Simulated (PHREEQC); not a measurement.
PHREEQC input (ion-association model, phreeqc.dat):

```
SOLUTION 1
  temp 65
  units mmol/kgw
  pH 7 charge
  S(6) 75.8
  Fe(2) 4.5
  Mg 2.3
  Na 54
  C(4) 1 CO2(g) -2
END
```

Output:

```
Initial solution 1.

-----------------------------Solution composition------------------------------

	Elements           Molality       Moles

	C(4)              1.488e-04   1.488e-04  Equilibrium with CO2(g)
	Fe(2)             4.500e-03   4.500e-03
	Mg                2.300e-03   2.300e-03
	Na                5.400e-02   5.400e-02
	S(6)              7.580e-02   7.580e-02

----------------------------Description of solution----------------------------

                                       pH  =   1.598      Charge balance
                                       pe  =   4.000
    Specific Conductance (µS/cm,  65°C)  = 31518
                        Density (g/cm³)  =   0.98690
                               Volume (L)  =   1.02232
                        Activity of water  =   0.997
                 Ionic strength (mol/kgw)  =   1.118e-01
                       Mass of water (kg)  =   1.000e+00
                 Total alkalinity (eq/kg)  =  -8.400e-02
                       Total CO2 (mol/kg)  =   1.488e-04
                       Temperature (°C)  =  65.00
                  Electrical balance (eq)  =   4.857e-17
 Percent error, 100*(Cat-|An|)/(Cat+|An|)  =   0.00
                               Iterations  =  10
                                  Total H  = 1.110964e+02
                                  Total O  = 5.580971e+01

----------------------------Distribution of species----------------------------

                                               Log       Log       Log    mole V
   Species          Molality    Activity  Molality  Activity     Gamma  cm³/mol

   H+              3.114e-02   2.521e-02    -1.507    -1.598    -0.092      0.00
   OH-             6.745e-12   4.972e-12   -11.171   -11.303    -0.133     -3.54
   H2O             5.551e+01   9.972e-01     1.744    -0.001     0.000     18.37
C(4)          1.488e-04
   CO2             1.488e-04   1.526e-04    -3.828    -3.816     0.011     36.47
   HCO3-           3.963e-09   3.042e-09    -8.402    -8.517    -0.115     26.36
   (CO2)2          1.193e-09   1.225e-09    -8.923    -8.912     0.011     72.95
   FeHCO3+         3.354e-10   2.546e-10    -9.474    -9.594    -0.120     (0)
   NaHCO3          5.423e-11   5.564e-11   -10.266   -10.255     0.011      1.80
   MgHCO3+         2.458e-11   1.833e-11   -10.609   -10.737    -0.127      6.15
   FeCO3           1.733e-16   1.778e-16   -15.761   -15.750     0.011     (0)
   NaCO3-          5.113e-17   3.881e-17   -16.291   -16.411    -0.120      0.79
   CO3-2           2.553e-17   8.859e-18   -16.593   -17.053    -0.460     -5.25
   MgCO3           5.719e-18   5.868e-18   -17.243   -17.232     0.011    -17.09
Fe(2)         4.500e-03
   Fe+2            2.311e-03   8.369e-04    -2.636    -3.077    -0.441    -19.74
   FeSO4           1.662e-03   1.706e-03    -2.779    -2.768     0.011     -7.67
   FeHSO4+         5.265e-04   3.996e-04    -3.279    -3.398    -0.120     (0)
   FeHCO3+         3.354e-10   2.546e-10    -9.474    -9.594    -0.120     (0)
   FeOH+           1.917e-10   1.460e-10    -9.717    -9.836    -0.118     (0)
   FeCO3           1.733e-16   1.778e-16   -15.761   -15.750     0.011     (0)
   Fe(OH)2         1.030e-18   1.057e-18   -17.987   -17.976     0.011     (0)
   Fe(OH)3-        2.883e-27   2.196e-27   -26.540   -26.658    -0.118     (0)
H(0)          6.172e-15
   H2              3.086e-15   3.166e-15   -14.511   -14.499     0.011     28.58
Mg            2.300e-03
   MgSO4           1.280e-03   1.313e-03    -2.893    -2.882     0.011      6.80
   Mg+2            1.020e-03   3.755e-04    -2.991    -3.425    -0.434    -22.39
   MgHCO3+         2.458e-11   1.833e-11   -10.609   -10.737    -0.127      6.15
   MgOH+           1.666e-12   1.303e-12   -11.778   -11.885    -0.107     (0)
   MgCO3           5.719e-18   5.868e-18   -17.243   -17.232     0.011    -17.09
Na            5.400e-02
   Na+             5.205e-02   3.972e-02    -1.284    -1.401    -0.117      0.21
   NaSO4-          1.951e-03   1.497e-03    -2.710    -2.825    -0.115     14.03
   NaHCO3          5.423e-11   5.564e-11   -10.266   -10.255     0.011      1.80
   NaCO3-          5.113e-17   3.881e-17   -16.291   -16.411    -0.120      0.79
   NaOH            1.924e-23   1.975e-23   -22.716   -22.705     0.011     (0)
O(0)          0.000e+00
   O2              0.000e+00   0.000e+00   -52.013   -52.002     0.011     32.59
S(6)          7.580e-02
   HSO4-           5.233e-02   3.972e-02    -1.281    -1.401    -0.120     41.79
   SO4-2           1.805e-02   6.014e-03    -1.743    -2.221    -0.477     17.52
   NaSO4-          1.951e-03   1.497e-03    -2.710    -2.825    -0.115     14.03
   FeSO4           1.662e-03   1.706e-03    -2.779    -2.768     0.011     -7.67
   MgSO4           1.280e-03   1.313e-03    -2.893    -2.882     0.011      6.80
   FeHSO4+         5.265e-04   3.996e-04    -3.279    -3.398    -0.120     (0)

------------------------------Saturation indices-------------------------------

  Phase               SI** log IAP   log K(338 K,   1 atm)

  CO2(g)           -2.00     -3.82   -1.82  CO2	 Pressure   0.0 atm, phi 1.000
  H2(g)           -11.36    -14.50   -3.14  H2
  H2O(g)           -0.61     -0.00    0.61  H2O
  Melanterite      -3.47     -5.31   -1.84  FeSO4:7H2O
  O2(g)           -48.92    -52.00   -3.08  O2
  Siderite         -9.02    -20.13  -11.11  FeCO3

**For a gas, SI = log10(fugacity). Fugacity = pressure * phi / 1 atm.
  For ideal gases, phi = 1.
```

No solid was allowed to form. Species that the database lacks are ignored. Constants without temperature data keep their 25 °C values here. Rows of some solids may be left out of the saturation table. The pe isn't typed and stays at its default of 4, so the indices of metals, sulfur and redox gases mean little. Solids whose constants lack an enthalpy keep their 25 °C log K in the table.
